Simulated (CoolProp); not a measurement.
A single-stage vapour-compression cycle with the fluid: evaporating at 281.15 K (dew point), condensing at 320.15 K (bubble point), superheat 2 K, subcooling 8 K, compressor efficiency 0.65, no pressure losses. The same conditions are run with several fluids, on thermodynamics alone (safety and materials aside).

Model: reference Helmholtz-energy equation of state of each fluid (R507A: Lemmon 2003; R1234yf: Lemmon 2022; R227EA: Lemmon 2016; R1224YDZ: Akasaka 2023; R22: Kamei 1995; R113: Marx 1992), in CoolProp. Blends and air are pseudo-pure fits.

**Question.** Rank R507A, R1234yf, R227EA, R1224YDZ, R22, R113 by cooling COP, highest first.

**Answer.** R113 (4.30), R1224YDZ (4.21), R22 (4.02), R1234yf (3.92), R227EA (3.88), R507A (3.68)

```tsv
fluid	pressure ratio	discharge temperature (K)	refrigerating effect (kJ/kg)	volumetric capacity (kJ/m³)
R507A	2.77	334.3	110	4490
R1234yf	2.95	328.1	117	2640
R227EA	3.25	320.2	85.7	1780
R1224YDZ	3.92	330.2	139	703
R22	2.83	354.2	161	4330
R113	4.54	330.7	129	228
```
